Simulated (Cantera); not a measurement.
**Formation from one mole of Cl₂**

Standard-state values (1 bar) from the NASA 1993 polynomials, evaluated with Cantera. Values are per mole of reaction as written; species without (g) are pure solids or liquids, kept so even where they would boil at 1 bar.

Fe + Cl₂(g) ⇌ FeCl₂(g)

| T (K) | ΔH° (kJ) | ΔS° (J/K) | ΔG° (kJ) | log10 K |
|---|---|---|---|---|
| 448 | -141.5 | 47.7 | -162.8 | 18.98 |
| 458 | -141.5 | 47.5 | -163.3 | 18.62 |
| 468 | -141.6 | 47.4 | -163.8 | 18.28 |
| 478 | -141.6 | 47.3 | -164.2 | 17.95 |
| 488 | -141.7 | 47.2 | -164.7 | 17.63 |
| 498 | -141.7 | 47.1 | -165.2 | 17.33 |
| 508 | -141.8 | 47.0 | -165.7 | 17.03 |
| 518 | -141.8 | 46.9 | -166.1 | 16.75 |
| 528 | -141.9 | 46.8 | -166.6 | 16.48 |
| 538 | -142.0 | 46.6 | -167.1 | 16.22 |
| 548 | -142.0 | 46.5 | -167.5 | 15.97 |

Fe + Cl₂(g) ⇌ FeCl₂

```csv
T (K),ΔH° (kJ),ΔS° (J/K),ΔG° (kJ),log10 K
448,-339.3,-125.6,-283.1,33.00
458,-339.2,-125.2,-281.8,32.14
468,-339.0,-124.9,-280.6,31.31
478,-338.9,-124.6,-279.3,30.52
488,-338.7,-124.2,-278.1,29.76
498,-338.5,-123.9,-276.8,29.04
508,-338.4,-123.6,-275.6,28.34
518,-338.2,-123.3,-274.4,27.66
528,-338.1,-123.0,-273.1,27.02
538,-337.9,-122.7,-271.9,26.40
548,-337.8,-122.5,-270.7,25.80
```

Si + Cl₂(g) ⇌ SiCl₂(g)

```csv
T (K),ΔH° (kJ),ΔS° (J/K),ΔG° (kJ),log10 K
448,-169.1,38.1,-186.2,21.71
458,-169.2,38.0,-186.6,21.28
468,-169.2,37.9,-186.9,20.87
478,-169.3,37.8,-187.3,20.47
488,-169.3,37.7,-187.7,20.09
498,-169.3,37.6,-188.1,19.73
508,-169.4,37.5,-188.5,19.38
518,-169.4,37.5,-188.8,19.04
528,-169.5,37.4,-189.2,18.72
538,-169.5,37.3,-189.6,18.41
548,-169.6,37.2,-190.0,18.11
```

Pb + Cl₂(g) ⇌ PbCl₂

| T (K) | ΔH° (kJ) | ΔS° (J/K) | ΔG° (kJ) | log10 K |
|---|---|---|---|---|
| 448 | -356.9 | -145.0 | -291.9 | 34.03 |
| 458 | -356.7 | -144.7 | -290.5 | 33.13 |
| 468 | -356.5 | -144.3 | -289.0 | 32.26 |
| 478 | -356.4 | -143.9 | -287.6 | 31.42 |
| 488 | -356.2 | -143.5 | -286.1 | 30.63 |
| 498 | -356.0 | -143.2 | -284.7 | 29.86 |
| 508 | -355.8 | -142.8 | -283.3 | 29.13 |
| 518 | -355.6 | -142.4 | -281.8 | 28.42 |
| 528 | -355.4 | -142.1 | -280.4 | 27.74 |
| 538 | -355.3 | -141.7 | -279.0 | 27.09 |
| 548 | -355.1 | -141.4 | -277.6 | 26.46 |
